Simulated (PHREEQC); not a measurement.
PHREEQC input (ion-association model, wateq4f.dat):

```
SOLUTION_SPECIES
  PO4-3 + 3H+ = H3PO4  # constants of phreeqc.dat
    -log_k 21.721
    -delta_h -10.1 kJ
SOLUTION 1
  temp 75
  units mol/kgw
  pH 7 charge
  P 0.099
  K 0.1082
  N(-3) 0.0028
  Cl 0.0092
END
```

Output (species under 1e-08 mol/kgw left out):

```
Initial solution 1.

-----------------------------Solution composition------------------------------

	Elements           Molality       Moles

	Cl                9.200e-03   9.200e-03
	K                 1.082e-01   1.082e-01
	N(-3)             2.800e-03   2.800e-03
	P                 9.900e-02   9.900e-02

----------------------------Description of solution----------------------------

                                       pH  =   5.190      Charge balance
                                       pe  =   4.000
                        Activity of water  =   0.996
                 Ionic strength (mol/kgw)  =   1.136e-01
                       Mass of water (kg)  =   1.000e+00
                 Total alkalinity (eq/kg)  =   2.800e-03
                       Temperature (°C)  =  75.00
                  Electrical balance (eq)  =   4.142e-15
 Percent error, 100*(Cat-|An|)/(Cat+|An|)  =   0.00
                               Iterations  =   9
                                  Total H  = 1.112188e+02
                                  Total O  = 5.590222e+01

----------------------------Distribution of species----------------------------

                                               Log       Log       Log    mole V
   Species          Molality    Activity  Molality  Activity     Gamma  cm³/mol

   H+              8.011e-06   6.451e-06    -5.096    -5.190    -0.094      0.00
   OH-             4.123e-08   3.014e-08    -7.385    -7.521    -0.136     (0)
   H2O             5.551e+01   9.963e-01     1.744    -0.002     0.000     18.48
Cl            9.200e-03
   Cl-             9.200e-03   6.751e-03    -2.036    -2.171    -0.134     (0)
K             1.082e-01
   K+              1.080e-01   7.927e-02    -0.967    -1.101    -0.134     (0)
   KHPO4-          1.815e-04   1.383e-04    -3.741    -3.859    -0.118     (0)
N(-3)         2.800e-03
   NH4+            2.796e-03   2.106e-03    -2.553    -2.676    -0.123     (0)
   NH3             3.753e-06   3.753e-06    -5.426    -5.426     0.000     (0)
P             9.900e-02
   H2PO4-          9.597e-02   7.316e-02    -1.018    -1.136    -0.118     (0)
   HPO4-2          2.736e-03   8.950e-04    -2.563    -3.048    -0.485     (0)
   KHPO4-          1.815e-04   1.383e-04    -3.741    -3.859    -0.118     (0)
   H3PO4           1.128e-04   1.158e-04    -3.948    -3.936     0.011     (0)

------------------------------Saturation indices-------------------------------

  Phase               SI** log IAP   log K(348 K,   1 atm)

  H2(g)           -18.38    -21.72   -3.34  H2
  H2O(g)           -0.40     -0.00    0.40  H2O
  NH3(g)           -6.34     -5.43    0.91  NH3
  O2(g)           -32.03    -35.13   -3.10  O2

**For a gas, SI = log10(fugacity). Fugacity = pressure * phi / 1 atm.
  For ideal gases, phi = 1.
```

This is a speciation only: nothing precipitates in the calculation. Complexes and solids missing from the database can't appear. H3PO4, which wateq4f.dat lacks, is added to it with the constant of phreeqc.dat. Constants without temperature data keep their 25 °C values here. Rows of some solids may be left out of the saturation table. The pe isn't typed and stays at its default of 4, so the indices of metals, sulfur and redox gases mean little. Solids whose constants lack an enthalpy keep their 25 °C log K in the table.
